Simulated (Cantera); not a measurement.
Input: 1 mol Si, 2.2 mol Br2, 2.3 mol H2, held at 3500 Pa.

These are equilibrium values from Cantera (NASA tables, ideal gas, pure condensed phases), not measurements of a reactor. Candidate condensed phases: Br2, Si; 19 gas species. The numbers say what is thermodynamically allowed, not how fast it happens. All values below are at 523 K.

Base state: H2 0.600, SiBr4 0.286, HBr 0.114 (mole fractions); condensed: gas only.

**Question.** What changes in the equilibrium state with this change: Br2 from 2.2 to 0.65 mol?

**Answer.** 
| species | before | after |
|---|---|---|
| H2 | 0.600 | 0.875 |
| SiBr4 | 0.286 | 0.121 |
| SiHBr3 | 2.45e-6 | 0.00439 |
| HBr | 0.114 | 3.93e-5 |
| SiH2Br2 | <1e-9 | 7.28e-5 |
| Si(s), mol | 0 | 0.672 |
